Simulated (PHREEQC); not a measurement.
0.13 mol of Quartz (SiO2) reacts with 1 kg of water at 25 °C by the database's rate law, with 0.36 m² per mol, salt factor 1. O2 is buffered at 0.21 atm. No CO2 enters from the air. Precipitation was switched off in this run.

Base run: PHREEQC, ion-association model, phreeqc.dat. Each further column changes one thing. The table gives dissolved Si (mol/kgw).

```csv
time (s),base,surface area ten times larger,temperature from 25 to 40 °C
20000,1.90e-11,1.90e-10,1.08e-10
31700,3.01e-11,3.01e-10,1.72e-10
79600,7.57e-11,7.57e-10,4.31e-10
126000,1.20e-10,1.20e-9,6.82e-10
200000,1.90e-10,1.90e-9,1.08e-9
502000,4.77e-10,4.77e-9,2.72e-9
796000,7.57e-10,7.57e-9,4.31e-9
2000000,1.90e-9,1.90e-8,1.08e-8
3170000,3.01e-9,3.01e-8,1.72e-8
5020000,4.77e-9,4.77e-8,2.72e-8
1.26e7,1.20e-8,1.20e-7,6.82e-8
2.00e7,1.90e-8,1.90e-7,1.08e-7
```

 Constants without temperature data keep their 25 °C values here.
